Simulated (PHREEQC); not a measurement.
Dissolve 1.1 mol/kgw MgSO4, 2.7 mol/kgw KCl and 4.7 mol/kgw MgCl2 at 20 °C. Closed to the air; pH follows from the charge balance.

The numbers come from PHREEQC with the Pitzer model, pitzer.dat.

Q: Give the saturation index SI = log(IAP/K) of Leonite (K2Mg(SO4)2:4H2O), Carnallite (KMgCl3:6H2O), Arcanite (K2SO4), Epsomite (MgSO4:7H2O), Kainite (KMgClSO4:3H2O), Kieserite (MgSO4:H2O), before anything precipitates. Which could form?

A: Leonite +1.89; Carnallite +2.06; Arcanite +0.07; Epsomite +0.10; Kainite +2.45; Kieserite +1.55. Supersaturated: Leonite, Carnallite, Arcanite, Epsomite, Kainite, Kieserite.
